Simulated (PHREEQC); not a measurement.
Part of a PHREEQC output (ion-association model, phreeqc.dat) (species under 1e-09 mol/kgw left out):

```
Initial solution 1.

-----------------------------Solution composition------------------------------

	Elements           Molality       Moles

	F                 8.615e-01   8.615e-01
	P                 9.800e-03   9.800e-03
	Si                6.500e-04   6.500e-04
	Tma               1.500e-03   1.500e-03

----------------------------Description of solution----------------------------

                                       pH  =   1.329      Charge balance
                                       pe  =   4.000
    Specific Conductance (µS/cm,  25°C)  = 17366
                        Density (g/cm³)  =   1.00440
                               Volume (L)  =   1.01386
                        Activity of water  =   0.985
                 Ionic strength (mol/kgw)  =   5.737e-02
                       Mass of water (kg)  =   1.000e+00
                 Total alkalinity (eq/kg)  =  -8.698e-01
                       Temperature (°C)  =  25.00
                  Electrical balance (eq)  =  -1.356e-14
 Percent error, 100*(Cat-|An|)/(Cat+|An|)  =  -0.00
                               Iterations  =  13
                                  Total H  = 1.118992e+02
                                  Total O  = 5.554542e+01

----------------------------Distribution of species----------------------------

                                               Log       Log       Log    mole V
   Species          Molality    Activity  Molality  Activity     Gamma  cm³/mol

   H+              5.522e-02   4.684e-02    -1.258    -1.329    -0.072      0.00
   H2O             5.551e+01   9.850e-01     1.744    -0.007     0.000     18.07
F             8.615e-01
   HF              7.635e-01   7.736e-01    -0.117    -0.111     0.006     12.50
   HF2-            4.020e-02   3.269e-02    -1.396    -1.486    -0.090     22.26
   F-              1.373e-02   1.101e-02    -1.862    -1.958    -0.096     -1.12
   SiF6-2          6.500e-04   2.899e-04    -3.187    -3.538    -0.351     43.36
P             9.800e-03
   H3PO4           8.312e-03   8.423e-03    -2.080    -2.075     0.006     47.41
   H2PO4-          1.488e-03   1.221e-03    -2.827    -2.913    -0.086     33.47
   HPO4-2          3.631e-09   1.619e-09    -8.440    -8.791    -0.351      7.49
Si            6.500e-04
   SiF6-2          6.500e-04   2.899e-04    -3.187    -3.538    -0.351     43.36
Tma           1.500e-03
   Tma+            1.500e-03   1.211e-03    -2.824    -2.917    -0.093     (0)

------------------------------Saturation indices-------------------------------

  Phase               SI** log IAP   log K(298 K,   1 atm)

  Chalcedony      -13.11    -16.66   -3.55  SiO2
  H2(g)           -10.71    -13.81   -3.10  H2
  H2O(g)           -1.51     -0.01    1.50  H2O
  O2(g)           -61.88    -64.78   -2.89  O2
  Quartz          -12.68    -16.66   -3.98  SiO2
  SiO2(a)         -13.95    -16.66   -2.71  SiO2

**For a gas, SI = log10(fugacity). Fugacity = pressure * phi / 1 atm.
  For ideal gases, phi = 1.
```

Question: What share of the P does its main species hold, and what mean charge does dissolved P carry?

Answer: H3PO4 holds 85 % of the P; over all its species the charge per P is -0.15.

No solid was allowed to form. (CH3)4N+ isn't in the database: it is added as a free cation with an ion size of 4 Å. SiF6-2 is the database's only silicon fluoride. Rows of some solids may be left out of the saturation table. The pe isn't typed and stays at its default of 4, so the indices of metals, sulfur and redox gases mean little. The printed conductance leaves out ions that have no diffusion coefficient in the database.
